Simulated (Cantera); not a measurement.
## Adiabatic ignition

An adiabatic, constant-volume homogeneous reactor starts with C2H4 : O2 : N2 = 1 : 6.67 : 25.1 (molar parts), equivalence ratio 0.45, at 1450 K and 1.00 bar.

Detailed kinetics in Cantera: GRI-Mech 3.0 (53 species, 325 reactions). GRI-Mech 3.0 was tuned for natural gas; its chemistry of ethylene as a main component is partial and can be far from experiment.

| t (s) | T (K) | P (bar) | x C2H4 | x O2 | x CH2CO | x CH4 | x NO | x NO2 | x N2O |
|---|---|---|---|---|---|---|---|---|---|
| 3.00e-6 | 1450 | 1.000 | 0.0305 | 0.204 | 9.12e-10 | 3.42e-12 | <1e-12 | <1e-12 | <1e-12 |
| 6.83e-6 | 1450 | 1.000 | 0.0305 | 0.204 | 7.51e-9 | 5.81e-11 | <1e-12 | <1e-12 | <1e-12 |
| 1.55e-5 | 1450 | 1.000 | 0.0305 | 0.204 | 1.80e-7 | 2.16e-9 | <1e-12 | <1e-12 | <1e-12 |
| 3.54e-5 | 1451 | 1.00 | 0.0302 | 0.203 | 0.000117 | 1.89e-6 | 1.24e-12 | <1e-12 | 1.44e-10 |
| 8.05e-5 | 2258 | 1.61 | <1e-12 | 0.109 | <1e-12 | <1e-12 | 3.83e-5 | 1.92e-8 | 5.85e-7 |
| 0.000183 | 2502 | 1.75 | <1e-12 | 0.109 | <1e-12 | <1e-12 | 0.000367 | 2.59e-7 | 9.50e-7 |
| 0.000417 | 2593 | 1.81 | <1e-12 | 0.109 | <1e-12 | <1e-12 | 0.00128 | 9.92e-7 | 1.17e-6 |
| 0.000949 | 2595 | 1.81 | <1e-12 | 0.108 | <1e-12 | <1e-12 | 0.00317 | 2.47e-6 | 1.18e-6 |
| 0.00216 | 2588 | 1.80 | <1e-12 | 0.107 | <1e-12 | <1e-12 | 0.00678 | 5.26e-6 | 1.19e-6 |
| 0.00491 | 2579 | 1.80 | <1e-12 | 0.104 | <1e-12 | <1e-12 | 0.0120 | 9.29e-6 | 1.22e-6 |
| 0.0112 | 2571 | 1.79 | <1e-12 | 0.102 | <1e-12 | <1e-12 | 0.0164 | 1.26e-5 | 1.26e-6 |
| 0.0255 | 2569 | 1.79 | <1e-12 | 0.101 | <1e-12 | <1e-12 | 0.0176 | 1.35e-5 | 1.28e-6 |
| 0.0579 | 2569 | 1.79 | <1e-12 | 0.101 | <1e-12 | <1e-12 | 0.0176 | 1.35e-5 | 1.28e-6 |
| 0.132 | 2569 | 1.79 | <1e-12 | 0.101 | <1e-12 | <1e-12 | 0.0176 | 1.35e-5 | 1.28e-6 |
| 0.300 | 2569 | 1.79 | <1e-12 | 0.101 | <1e-12 | <1e-12 | 0.0176 | 1.35e-5 | 1.28e-6 |
x: mole fraction; the columns are a selection and need not sum to one.

| Item | Value |
|---|---|
| time of steepest temperature rise | 52.5 µs |
| temperature at 0.300 s | 2569 K |
| equilibrium temperature | 2569 K |
| x(C2H4) at 0.300 s | <1e-12 (gas-phase equilibrium <1e-12) |
| x(O2) at 0.300 s | 0.101 (gas-phase equilibrium 0.101) |
| x(CH2CO) at 0.300 s | <1e-12 (gas-phase equilibrium <1e-12) |
